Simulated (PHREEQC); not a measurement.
PHREEQC input (ion-association model, wateq4f.dat):

```
SOLUTION 1
  temp 95
  units mol/kgw
  pH 7 charge
  Cl 0.124
  Pb 0.002
  Na 0.12
  N(5) 0.02
  Cu(2) 0.01
END
```

Output (species under 1e-08 mol/kgw left out):

```
Initial solution 1.

-----------------------------Solution composition------------------------------

	Elements           Molality       Moles

	Cl                1.240e-01   1.240e-01
	Cu(2)             1.000e-02   1.000e-02
	N(5)              2.000e-02   2.000e-02
	Na                1.200e-01   1.200e-01
	Pb                2.000e-03   2.000e-03

----------------------------Description of solution----------------------------

                                       pH  =   4.342      Charge balance
                                       pe  =   4.000
                        Activity of water  =   0.995
                 Ionic strength (mol/kgw)  =   1.398e-01
                       Mass of water (kg)  =   1.000e+00
                 Total alkalinity (eq/kg)  =   8.936e-18
                       Temperature (°C)  =  95.00
                  Electrical balance (eq)  =   7.013e-15
 Percent error, 100*(Cat-|An|)/(Cat+|An|)  =   0.00
                               Iterations  =  10
                                  Total H  = 1.110125e+02
                                  Total O  = 5.556627e+01

----------------------------Distribution of species----------------------------

                                               Log       Log       Log    mole V
   Species          Molality    Activity  Molality  Activity     Gamma  cm³/mol

   H+              5.771e-05   4.551e-05    -4.239    -4.342    -0.103      0.00
   OH-             1.403e-08   9.864e-09    -7.853    -8.006    -0.153     (0)
   H2O             5.551e+01   9.954e-01     1.744    -0.002     0.000     18.73
Cl            1.240e-01
   Cl-             1.158e-01   8.175e-02    -0.936    -1.088    -0.151     (0)
   CuCl+           5.857e-03   4.178e-03    -2.232    -2.379    -0.147     (0)
   PbCl+           1.606e-03   1.173e-03    -2.794    -2.931    -0.136     (0)
   CuCl2           3.278e-04   3.386e-04    -3.484    -3.470     0.014     (0)
   PbCl2           5.104e-05   5.271e-05    -4.292    -4.278     0.014     (0)
   PbCl3-          6.648e-06   4.856e-06    -5.177    -5.314    -0.136     (0)
   PbCl4-2         1.033e-06   2.940e-07    -5.986    -6.532    -0.546     (0)
   CuCl3-          3.759e-07   2.681e-07    -6.425    -6.572    -0.147     (0)
Cu(2)         1.000e-02
   CuCl+           5.857e-03   4.178e-03    -2.232    -2.379    -0.147     (0)
   Cu+2            3.758e-03   1.183e-03    -2.425    -2.927    -0.502     (0)
   CuCl2           3.278e-04   3.386e-04    -3.484    -3.470     0.014     (0)
   Cu2(OH)2+2      2.863e-05   8.150e-06    -4.543    -5.089    -0.546     (0)
   CuCl3-          3.759e-07   2.681e-07    -6.425    -6.572    -0.147     (0)
   CuOH+           3.627e-07   2.587e-07    -6.440    -6.587    -0.147     (0)
   Cu(OH)2         1.145e-08   1.182e-08    -7.941    -7.927     0.014     (0)
N(5)          2.000e-02
   NO3-            1.998e-02   1.381e-02    -1.700    -1.860    -0.160     (0)
   PbNO3+          2.472e-05   1.806e-05    -4.607    -4.743    -0.136     (0)
Na            1.200e-01
   Na+             1.200e-01   8.770e-02    -0.921    -1.057    -0.136     (0)
Pb            2.000e-03
   PbCl+           1.606e-03   1.173e-03    -2.794    -2.931    -0.136     (0)
   Pb+2            3.105e-04   8.840e-05    -3.508    -4.054    -0.546     (0)
   PbCl2           5.104e-05   5.271e-05    -4.292    -4.278     0.014     (0)
   PbNO3+          2.472e-05   1.806e-05    -4.607    -4.743    -0.136     (0)
   PbCl3-          6.648e-06   4.856e-06    -5.177    -5.314    -0.136     (0)
   PbCl4-2         1.033e-06   2.940e-07    -5.986    -6.532    -0.546     (0)
   PbOH+           5.161e-08   3.770e-08    -7.287    -7.424    -0.136     (0)

------------------------------Saturation indices-------------------------------

  Phase               SI** log IAP   log K(368 K,   1 atm)

  Atacamite         1.34      6.08    4.74  Cu2(OH)3Cl
  Cotunnite        -2.24     -6.23   -3.99  PbCl2
  Cu(OH)2          -0.76      5.75    6.51  Cu(OH)2
  Cu2(OH)3NO3      -1.52      5.31    6.82  Cu2(OH)3NO3
  H2(g)           -16.68    -20.08   -3.40  H2
  H2O(g)           -0.05     -0.00    0.04  H2O
  Halite           -3.85     -2.14    1.71  NaCl
  Litharge         -5.81      4.63   10.44  PbO
  Massicot         -5.94      4.63   10.57  PbO
  Melanothallite   -7.12     -5.10    2.01  CuCl2
  Minium          -28.80     30.57   59.37  Pb3O4
  O2(g)           -30.82    -33.93   -3.11  O2
  Pb(OH)2          -1.57      4.63    6.20  Pb(OH)2
  Pb2O(OH)2       -16.95      9.25   26.20  PbO:Pb(OH)2
  Pb2O3           -35.10     25.94   61.04  Pb2O3
  PbMetal         -16.38    -12.05    4.33  Pb
  PbO:0.3H2O       -8.35      4.63   12.98  PbO:0.33H2O
  Plattnerite     -18.13     21.31   39.44  PbO2
  Tenorite          0.26      5.75    5.50  CuO

**For a gas, SI = log10(fugacity). Fugacity = pressure * phi / 1 atm.
  For ideal gases, phi = 1.
```

No solid was allowed to form. Saturation is exceeded, for instance for Atacamite, Tenorite (slow to form); the values hold only as long as no solid forms. Complexes and solids missing from the database can't appear. Away from 25 °C the constants follow the database's enthalpies or fits; those with neither stay at their 25 °C values. Rows of some solids may be left out of the saturation table. The pe isn't typed and stays at its default of 4, so the indices of metals, sulfur and redox gases mean little. Solids whose constants lack an enthalpy keep their 25 °C log K in the table.
